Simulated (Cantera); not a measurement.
Cantera run, input and output.

```python
import numpy as np
import cantera as ct

gas = ct.Solution("gri30.yaml")
gas.TPX = 1450, 62000, {'C2H4': 1, 'O2': 2, 'N2': 7.52}
reactor = ct.IdealGasConstPressureReactor(gas, energy="on", clone=False)
net = ct.ReactorNet([reactor])
net.rtol, net.atol = 1e-08, 1e-16
show = ['C2H4', 'O2', 'HCO', 'CH3', 'CO2']
times = np.geomspace(3e-06, 3, 13)

steps = ct.SolutionArray(gas, extra=["t"])
rows = []
print(f"{'t/s':>10s}{'T/K':>9s}{'P/Pa':>11s}" + "".join(f"{s:>11s}" for s in show))
for t in times:
    while net.time < t:
        t_next = net.step()
        steps.append(gas.state, t=t_next)
    rows.append([np.interp(t, steps.t, y) for y in (steps.T, steps.P, *steps(*show).X.T)])
    print(f"{t:10.3e}{rows[-1][0]:9.1f}{rows[-1][1]:11.4g}" + "".join(f"{x:11.3e}" for x in rows[-1][2:]))
rate = np.gradient(steps.T, steps.t)
print("integrator steps:", len(steps.t))
if steps.T.max() > steps.T[0] + 200:
    print(f"time of steepest temperature rise: {steps.t[rate.argmax()]:.4e} s")
gas.TPX = 1450, 62000, {'C2H4': 1, 'O2': 2, 'N2': 7.52}
gas.equilibrate("HP")
print(f"equilibrium (HP): T = {gas.T:.1f} K  " + "  ".join(f"{s} {gas[s].X[0]:.3e}" for s in show))
```

Result:

```
       t/s      T/K       P/Pa       C2H4         O2        HCO        CH3        CO2
 3.000e-06   1450.0    6.2e+04  9.506e-02  1.901e-01  1.254e-10  1.442e-09  2.794e-14
 9.487e-06   1450.0    6.2e+04  9.505e-02  1.901e-01  1.221e-09  3.034e-08  1.778e-12
 3.000e-05   1450.0    6.2e+04  9.500e-02  1.901e-01  4.383e-07  1.296e-05  6.884e-09
 9.487e-05   2708.7    6.2e+04  6.550e-22  5.317e-03  1.898e-07  1.687e-13  3.815e-02
 3.000e-04   2754.6    6.2e+04  1.087e-21  4.595e-03  1.827e-07  2.350e-13  3.875e-02
 9.487e-04   2799.2    6.2e+04  2.461e-21  3.744e-03  1.788e-07  3.951e-13  3.917e-02
 3.000e-03   2801.4    6.2e+04  3.003e-21  3.400e-03  1.781e-07  4.443e-13  3.888e-02
 9.487e-03   2800.3    6.2e+04  3.040e-21  3.354e-03  1.780e-07  4.467e-13  3.880e-02
 3.000e-02   2800.3    6.2e+04  3.041e-21  3.354e-03  1.780e-07  4.468e-13  3.880e-02
 9.487e-02   2800.3    6.2e+04  3.041e-21  3.354e-03  1.780e-07  4.468e-13  3.880e-02
 3.000e-01   2800.3    6.2e+04  3.041e-21  3.354e-03  1.780e-07  4.468e-13  3.880e-02
 9.487e-01   2800.3    6.2e+04  3.041e-21  3.354e-03  1.780e-07  4.468e-13  3.880e-02
 3.000e+00   2800.3    6.2e+04  3.041e-21  3.354e-03  1.780e-07  4.468e-13  3.880e-02
integrator steps: 1539
time of steepest temperature rise: 6.2409e-05 s
equilibrium (HP): T = 2800.3 K  C2H4 3.232e-21  O2 3.354e-03  HCO 1.780e-07  CH3 5.493e-13  CO2 3.880e-02
```

Detailed kinetics in Cantera: GRI-Mech 3.0 (53 species, 325 reactions). GRI-Mech 3.0 was tuned for natural gas; its chemistry of ethylene as a main component is partial and can be far from experiment.
